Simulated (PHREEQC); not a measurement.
PHREEQC input (ion-association model, wateq4f.dat):

```
SOLUTION 1
  temp 55
  units mol/kgw
  pH 7 charge
  S(6) 0.11
  Cl 0.32
  Cu(2) 0.16
END
```

Output (species under 1e-12 mol/kgw left out):

```
Initial solution 1.

-----------------------------Solution composition------------------------------

	Elements           Molality       Moles

	Cl                3.200e-01   3.200e-01
	Cu(2)             1.600e-01   1.600e-01
	S(6)              1.100e-01   1.100e-01

----------------------------Description of solution----------------------------

                                       pH  =   0.987      Charge balance
                                       pe  =   4.000
                        Activity of water  =   0.989
                 Ionic strength (mol/kgw)  =   4.715e-01
                       Mass of water (kg)  =   1.000e+00
                 Total alkalinity (eq/kg)  =  -2.200e-01
                       Temperature (°C)  =  55.00
                  Electrical balance (eq)  =   2.413e-10
 Percent error, 100*(Cat-|An|)/(Cat+|An|)  =   0.00
                               Iterations  =  11
                                  Total H  = 1.112324e+02
                                  Total O  = 5.594622e+01

----------------------------Distribution of species----------------------------

                                               Log       Log       Log    mole V
   Species          Molality    Activity  Molality  Activity     Gamma  cm³/mol

   H+              1.361e-01   1.030e-01    -0.866    -0.987    -0.121      0.00
   OH-             1.090e-12   6.786e-13   -11.962   -12.168    -0.206     (0)
   H2O             5.551e+01   9.889e-01     1.744    -0.005     0.000     18.28
Cl            3.200e-01
   Cl-             2.577e-01   1.630e-01    -0.589    -0.788    -0.199     (0)
   CuCl+           5.491e-02   3.516e-02    -1.260    -1.454    -0.194     (0)
   CuCl2           3.708e-03   4.134e-03    -2.431    -2.384     0.047     (0)
   CuCl3-          6.052e-06   3.875e-06    -5.218    -5.412    -0.194     (0)
   CuCl4-2         2.926e-08   5.952e-09    -7.534    -8.225    -0.692     (0)
Cu(2)         1.600e-01
   Cu+2            8.894e-02   2.110e-02    -1.051    -1.676    -0.625     (0)
   CuCl+           5.491e-02   3.516e-02    -1.260    -1.454    -0.194     (0)
   CuSO4           1.244e-02   1.386e-02    -1.905    -1.858     0.047     (0)
   CuCl2           3.708e-03   4.134e-03    -2.431    -2.384     0.047     (0)
   CuCl3-          6.052e-06   3.875e-06    -5.218    -5.412    -0.194     (0)
   CuCl4-2         2.926e-08   5.952e-09    -7.534    -8.225    -0.692     (0)
   CuOH+           3.163e-09   2.026e-09    -8.500    -8.693    -0.194     (0)
   Cu2(OH)2+2      1.008e-10   2.689e-11    -9.996   -10.570    -0.574     (0)
S(6)          1.100e-01
   HSO4-           8.387e-02   5.508e-02    -1.076    -1.259    -0.183     (0)
   SO4-2           1.369e-02   2.666e-03    -1.864    -2.574    -0.710     (0)
   CuSO4           1.244e-02   1.386e-02    -1.905    -1.858     0.047     (0)

------------------------------Saturation indices-------------------------------

  Phase               SI** log IAP   log K(328 K,   1 atm)

  Antlerite       -11.96     -3.67    8.29  Cu3(OH)4SO4
  Atacamite        -7.28     -1.19    6.09  Cu2(OH)3Cl
  Brochantite     -18.72     -3.38   15.34  Cu4(OH)6SO4
  Chalcanthite     -1.73     -4.27   -2.54  CuSO4:5H2O
  Cu(OH)2          -7.33      0.29    7.62  Cu(OH)2
  CuOCuSO4        -13.10     -3.96    9.15  CuO:CuSO4
  CuSO4            -6.04     -4.25    1.79  CuSO4
  H2(g)            -9.97    -13.24   -3.27  H2
  H2O(g)           -0.81     -0.00    0.80  H2O
  Langite         -17.52     -3.39   14.14  Cu4(OH)6SO4:H2O
  Melanothallite   -6.16     -3.25    2.90  CuCl2
  O2(g)           -54.06    -57.11   -3.05  O2
  Tenorite         -6.30      0.29    6.60  CuO

**For a gas, SI = log10(fugacity). Fugacity = pressure * phi / 1 atm.
  For ideal gases, phi = 1.
```

No solid was allowed to form. Complexes and solids missing from the database can't appear. Constants without temperature data keep their 25 °C values here. Rows of some solids may be left out of the saturation table. The pe isn't typed and stays at its default of 4, so the indices of metals, sulfur and redox gases mean little. Solids whose constants lack an enthalpy keep their 25 °C log K in the table.
